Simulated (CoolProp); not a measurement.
The fluid at 248.64 K and 0.149 MPa (liquid) is heated at constant pressure to 439.2 K. The same conditions are run with several fluids, on thermodynamics alone (safety and materials aside).

Model: reference Helmholtz-energy equation of state of each fluid (the fluoroketone C6F12O (FK-5-1-12): McLinden 2015; isobutane: Bücker 2006; 1-butene: Lemmon 2005; n-nonane: Lemmon 2006), in CoolProp.

```tsv
fluid	heat (kJ/kg)	final density (kg/m³)
the fluoroketone C6F12O (FK-5-1-12)	___	___
isobutane	735	___
1-butene	___	___
n-nonane	735	___
```

Complete the blanks.


- the fluoroketone C6F12O (FK-5-1-12), heat (kJ/kg): 279
- the fluoroketone C6F12O (FK-5-1-12), final density (kg/m³): 13.3
- isobutane, final density (kg/m³): 2.40
- 1-butene, heat (kJ/kg): 734
- 1-butene, final density (kg/m³): 2.32
- n-nonane, final density (kg/m³): 5.67
